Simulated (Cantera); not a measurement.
**Reactions in the system N-Nb-O**

Standard-state values (1 bar) from the NASA 1993 polynomials, evaluated with Cantera. Values are per mole of reaction as written; species without (g) are pure solids or liquids, kept so even where they would boil at 1 bar. NbO: taken at fixed stoichiometry.

N(g) + NbO2(g) = NbO + NO(g)

```json
[
 {"T (K)": "300", "ΔH° (kJ)": "-601.1", "ΔS° (J/K)": "-169.4", "ΔG° (kJ)": "-550.2", "log10 K": "95.80"},
 {"T (K)": "900", "ΔH° (kJ)": "-597.4", "ΔS° (J/K)": "-162.9", "ΔG° (kJ)": "-450.8", "log10 K": "26.16"},
 {"T (K)": "950", "ΔH° (kJ)": "-597.0", "ΔS° (J/K)": "-162.4", "ΔG° (kJ)": "-442.7", "log10 K": "24.34"},
 {"T (K)": "1000", "ΔH° (kJ)": "-596.6", "ΔS° (J/K)": "-162.0", "ΔG° (kJ)": "-434.6", "log10 K": "22.70"},
 {"T (K)": "1050", "ΔH° (kJ)": "-596.1", "ΔS° (J/K)": "-161.6", "ΔG° (kJ)": "-426.5", "log10 K": "21.22"},
 {"T (K)": "1100", "ΔH° (kJ)": "-595.6", "ΔS° (J/K)": "-161.1", "ΔG° (kJ)": "-418.4", "log10 K": "19.87"},
 {"T (K)": "1150", "ΔH° (kJ)": "-595.1", "ΔS° (J/K)": "-160.6", "ΔG° (kJ)": "-410.4", "log10 K": "18.64"},
 {"T (K)": "1200", "ΔH° (kJ)": "-594.6", "ΔS° (J/K)": "-160.2", "ΔG° (kJ)": "-402.4", "log10 K": "17.51"}
]
```

N2O(g) + Nb2O5 = 2 NO(g) + 2 NbO2

```tsv
T (K)	ΔH° (kJ)	ΔS° (J/K)	ΔG° (kJ)	log10 K
300	410.6	173.1	358.6	-62.44
900	410.4	172.8	254.8	-14.79
950	410.8	173.3	246.2	-13.54
1000	411.4	173.9	237.5	-12.41
1050	412.1	174.6	228.8	-11.38
1100	419.8	181.6	220.0	-10.45
1150	420.8	182.6	210.9	-9.58
1200	421.8	183.4	201.7	-8.78
```
